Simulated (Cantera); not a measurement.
A perfectly stirred reactor is fed with CH₄ : CO₂ = 1 : 0.93 (molar parts), at 2.66 atm; it is held at 1898 K, and followed from long to short residence time.

Cantera simulation using GRI-Mech 3.0 (53 species, 325 reactions); the numbers are that mechanism's predictions, not measurements.

**Question.** What does this change do: pressure from 2.66 atm to 9.87 atm?

**Answer.** 
```csv
quantity,before,after
x(CH₄) at τ = 1.90 s,0.00645,0.0118
x(CO₂) at τ = 1.90 s,0.00520,0.00391
x(CH₃) at τ = 1.90 s,8.88e-5,8.44e-5
x(H₂O₂) at τ = 1.90 s,<1e-12,<1e-12
x(CH₂O) at τ = 1.90 s,3.03e-7,9.85e-7
x(CH₄) at τ = 7.70 ms,0.0579,0.0529
x(CO₂) at τ = 7.70 ms,0.0868,0.0655
x(CH₃) at τ = 7.70 ms,0.000952,0.000462
x(H₂O₂) at τ = 7.70 ms,1.64e-11,1.43e-11
x(CH₂O) at τ = 7.70 ms,9.83e-6,5.70e-6
```

**Question.** What does this change do: pressure from 2.66 atm to 0.132 atm?

**Answer.** 
```
quantity                  before     after
----------------------  --------  --------
x(CH₄) at τ = 1.90 s     0.00645   0.00632
x(CO₂) at τ = 1.90 s     0.00520    0.0104
x(CH₃) at τ = 1.90 s     8.88e-5  0.000373
x(H₂O₂) at τ = 1.90 s     <1e-12    <1e-12
x(CH₂O) at τ = 1.90 s    3.03e-7   4.32e-7
x(CH₄) at τ = 7.70 ms     0.0579     0.118
x(CO₂) at τ = 7.70 ms     0.0868     0.217
x(CH₃) at τ = 7.70 ms   0.000952   0.00468
x(H₂O₂) at τ = 7.70 ms  1.64e-11  3.85e-12
x(CH₂O) at τ = 7.70 ms   9.83e-6   5.34e-5
```
